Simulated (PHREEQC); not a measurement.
NH3 is added in steps, without added water, to 1 kg of water holding 0.0013 mol H2SO4, 5.3e-05 mol Al2(SO4)3 and 0.06 mol MnSO4, at 25 °C. No oxygen is let in. CO2 from the air is kept out. Only these solids could form: Boehmite, Pyrochroite, Basaluminite.

Base run: PHREEQC, ion-association model, wateq4f.dat. Each further column changes one thing. The table gives pH.

```
NH3 added (mol)  base  MnSO4 from 0.06 to 0.054 mol/kgw  diluted 100-fold with water  no solid may form
---------------  ----  --------------------------------  ---------------------------  -----------------
0                3.02                              3.00                         4.62               3.02
0.028            8.60                              8.62                        10.50               9.94
0.063            8.68                              8.71                            …                  …
0.091            8.76                              8.81                        10.90                  …
0.126            8.90                              8.97                        11.00              10.40
0.154            9.04                              9.13                            …              10.45
0.189            9.22                              9.31                        11.12              10.51
0.217            9.35                              9.43                            …              10.55
0.252            9.47                              9.54                        11.20              10.59
0.28             9.55                              9.62                            …              10.62
```

### Question
Complete the blanks.

### Answer

- 0.063, diluted 100-fold with water: 10.78
- 0.063, no solid may form: 10.20
- 0.091, no solid may form: 10.30
- 0.154, diluted 100-fold with water: 11.06
- 0.217, diluted 100-fold with water: 11.16
- 0.28, diluted 100-fold with water: 11.23

 In at least one series the solution becomes supersaturated in solids that the run did not let form, among them Boehmite, Pyrochroite.
